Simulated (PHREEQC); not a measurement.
PHREEQC input (ion-association model, phreeqc.dat):

```
SOLUTION 1
  temp 25
  units mmol/kgw
  pH 7 charge
  F 5.3
  Na 0.1
  Si 0.0015
  P 1
END
```

Output (species under 1e-08 mol/kgw left out):

```
Initial solution 1.

-----------------------------Solution composition------------------------------

	Elements           Molality       Moles

	F                 5.300e-03   5.300e-03
	Na                1.000e-04   1.000e-04
	P                 1.000e-03   1.000e-03
	Si                1.500e-06   1.500e-06

----------------------------Description of solution----------------------------

                                       pH  =   2.703      Charge balance
                                       pe  =   4.000
    Specific Conductance (µS/cm,  25°C)  = 803
                        Density (g/cm³)  =   0.99717
                               Volume (L)  =   1.00305
                        Activity of water  =   1.000
                 Ionic strength (mol/kgw)  =   2.182e-03
                       Mass of water (kg)  =   1.000e+00
                 Total alkalinity (eq/kg)  =  -6.200e-03
                       Temperature (°C)  =  25.00
                  Electrical balance (eq)  =  -1.938e-18
 Percent error, 100*(Cat-|An|)/(Cat+|An|)  =  -0.00
                               Iterations  =  11
                                  Total H  = 1.110206e+02
                                  Total O  = 5.551022e+01

----------------------------Distribution of species----------------------------

                                               Log       Log       Log    mole V
   Species          Molality    Activity  Molality  Activity     Gamma  cm³/mol

   H+              2.080e-03   1.983e-03    -2.682    -2.703    -0.021      0.00
   H2O             5.551e+01   9.999e-01     1.744    -0.000     0.000     18.07
F             5.300e-03
   HF              3.876e-03   3.878e-03    -2.412    -2.411     0.000     12.50
   F-              1.374e-03   1.304e-03    -2.862    -2.885    -0.023     -1.30
   HF2-            2.044e-05   1.941e-05    -4.690    -4.712    -0.022     22.08
   SiF6-2          1.489e-06   1.215e-06    -5.827    -5.915    -0.089     42.63
   NaF             7.122e-08   7.126e-08    -7.147    -7.147     0.000      7.26
Na            1.000e-04
   Na+             9.993e-05   9.494e-05    -4.000    -4.023    -0.022     -1.46
   NaF             7.122e-08   7.126e-08    -7.147    -7.147     0.000      7.26
P             1.000e-03
   H2PO4-          7.829e-04   7.442e-04    -3.106    -3.128    -0.022     33.22
   H3PO4           2.171e-04   2.172e-04    -3.663    -3.663     0.000     47.41
   HPO4-2          2.857e-08   2.331e-08    -7.544    -7.633    -0.089      6.77
Si            1.500e-06
   SiF6-2          1.489e-06   1.215e-06    -5.827    -5.915    -0.089     42.63
   H4SiO4          1.054e-08   1.055e-08    -7.977    -7.977     0.000     52.08

------------------------------Saturation indices-------------------------------

  Phase               SI** log IAP   log K(298 K,   1 atm)

  Chalcedony       -4.43     -7.98   -3.55  SiO2
  H2(g)           -13.45    -16.56   -3.10  H2
  H2O(g)           -1.50     -0.00    1.50  H2O
  O2(g)           -56.38    -59.27   -2.89  O2
  Quartz           -4.00     -7.98   -3.98  SiO2
  SiO2(a)          -5.26     -7.98   -2.71  SiO2

**For a gas, SI = log10(fugacity). Fugacity = pressure * phi / 1 atm.
  For ideal gases, phi = 1.
```

Precipitation was switched off in this run. SiF6-2 is the database's only silicon fluoride. Rows of some solids may be left out of the saturation table. The pe isn't typed and stays at its default of 4, so the indices of metals, sulfur and redox gases mean little.
